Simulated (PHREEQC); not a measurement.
PHREEQC input (ion-association model, wateq4f.dat):

```
SOLUTION 1
  temp 20
  units mol/kgw
  pH 7 charge
  N(5) 0.0158
  Pb 0.0079
  F 0.00012
  S(6) 0.011
  Na 0.022
END
```

Output (species under 1e-10 mol/kgw left out):

```
Initial solution 1.

-----------------------------Solution composition------------------------------

	Elements           Molality       Moles

	F                 1.200e-04   1.200e-04
	N(5)              1.580e-02   1.580e-02
	Na                2.200e-02   2.200e-02
	Pb                7.900e-03   7.900e-03
	S(6)              1.100e-02   1.100e-02

----------------------------Description of solution----------------------------

                                       pH  =   4.131      Charge balance
                                       pe  =   4.000
                        Activity of water  =   0.999
                 Ionic strength (mol/kgw)  =   4.069e-02
                       Mass of water (kg)  =   1.000e+00
                 Total alkalinity (eq/kg)  =  -1.200e-04
                       Temperature (°C)  =  20.00
                  Electrical balance (eq)  =   5.947e-14
 Percent error, 100*(Cat-|An|)/(Cat+|An|)  =   0.00
                               Iterations  =   7
                                  Total H  = 1.110126e+02
                                  Total O  = 5.559762e+01

----------------------------Distribution of species----------------------------

                                               Log       Log       Log    mole V
   Species          Molality    Activity  Molality  Activity     Gamma  cm³/mol

   H+              8.570e-05   7.396e-05    -4.067    -4.131    -0.064      0.00
   OH-             1.110e-10   9.171e-11    -9.955   -10.038    -0.083     (0)
   H2O             5.551e+01   9.991e-01     1.744    -0.000     0.000     18.05
F             1.200e-04
   F-              1.067e-04   8.817e-05    -3.972    -4.055    -0.083     (0)
   HF              8.864e-06   8.947e-06    -5.052    -5.048     0.004     (0)
   PbF+            3.502e-06   2.921e-06    -5.456    -5.534    -0.079     (0)
   NaF             9.100e-07   9.185e-07    -6.041    -6.037     0.004     (0)
   PbF2            5.210e-09   5.259e-09    -8.283    -8.279     0.004     (0)
   HF2-            3.513e-09   2.903e-09    -8.454    -8.537    -0.083     (0)
   H2F2            2.470e-10   2.493e-10    -9.607    -9.603     0.004     (0)
N(5)          1.580e-02
   NO3-            1.538e-02   1.264e-02    -1.813    -1.898    -0.085     (0)
   PbNO3+          4.177e-04   3.485e-04    -3.379    -3.458    -0.079     (0)
Na            2.200e-02
   Na+             2.165e-02   1.810e-02    -1.665    -1.742    -0.078     (0)
   NaSO4-          3.524e-04   2.964e-04    -3.453    -3.528    -0.075     (0)
   NaF             9.100e-07   9.185e-07    -6.041    -6.037     0.004     (0)
Pb            7.900e-03
   Pb+2            3.847e-03   1.863e-03    -2.415    -2.730    -0.315     (0)
   PbSO4           3.502e-03   3.535e-03    -2.456    -2.452     0.004     (0)
   PbNO3+          4.177e-04   3.485e-04    -3.379    -3.458    -0.079     (0)
   Pb(SO4)2-2      1.292e-04   6.258e-05    -3.889    -4.204    -0.315     (0)
   PbF+            3.502e-06   2.921e-06    -5.456    -5.534    -0.079     (0)
   PbOH+           5.883e-07   4.908e-07    -6.230    -6.309    -0.079     (0)
   Pb2OH+3         1.046e-07   2.047e-08    -6.980    -7.689    -0.708     (0)
   PbF2            5.210e-09   5.259e-09    -8.283    -8.279     0.004     (0)
S(6)          1.100e-02
   SO4-2           6.861e-03   3.374e-03    -2.164    -2.472    -0.308     (0)
   PbSO4           3.502e-03   3.535e-03    -2.456    -2.452     0.004     (0)
   NaSO4-          3.524e-04   2.964e-04    -3.453    -3.528    -0.075     (0)
   Pb(SO4)2-2      1.292e-04   6.258e-05    -3.889    -4.204    -0.315     (0)
   HSO4-           2.613e-05   2.180e-05    -4.583    -4.662    -0.079     (0)

------------------------------Saturation indices-------------------------------

  Phase               SI** log IAP   log K(293 K,   1 atm)

  Anglesite         2.62     -5.20   -7.82  PbSO4
  H2(g)           -16.26    -19.39   -3.13  H2
  H2O(g)           -1.64     -0.00    1.64  H2O
  Larnakite         0.53      0.33   -0.20  PbO:PbSO4
  Litharge         -7.39      5.53   12.92  PbO
  Massicot         -7.59      5.53   13.12  PbO
  Minium          -42.12     32.86   74.97  Pb3O4
  Mirabilite       -4.61     -5.96   -1.35  Na2SO4:10H2O
  O2(g)           -52.39    -55.24   -2.85  O2
  Pb(OH)2          -2.79      5.53    8.32  Pb(OH)2
  Pb2O(OH)2       -15.14     11.06   26.20  PbO:Pb(OH)2
  Pb2O3           -33.71     27.33   61.04  Pb2O3
  Pb3O2SO4         -4.80      5.86   10.66  PbSO4:2PbO
  Pb4(OH)6SO4      -9.71     11.39   21.10  Pb4(OH)6SO4
  Pb4O3SO4        -11.14     11.39   22.54  PbSO4:3PbO
  PbF2             -3.41    -10.84   -7.43  PbF2
  PbMetal         -14.99    -10.73    4.26  Pb
  PbO:0.3H2O       -7.45      5.53   12.98  PbO:0.33H2O
  Plattnerite     -28.39     21.79   50.18  PbO2
  Thenardite       -5.78     -5.96   -0.17  Na2SO4

**For a gas, SI = log10(fugacity). Fugacity = pressure * phi / 1 atm.
  For ideal gases, phi = 1.
```

This is a speciation only: nothing precipitates in the calculation. The solution is supersaturated, for example in Anglesite, Larnakite, so a real one may precipitate; this is no full list. Rows of some solids may be left out of the saturation table. The pe isn't typed and stays at its default of 4, so the indices of metals, sulfur and redox gases mean little.
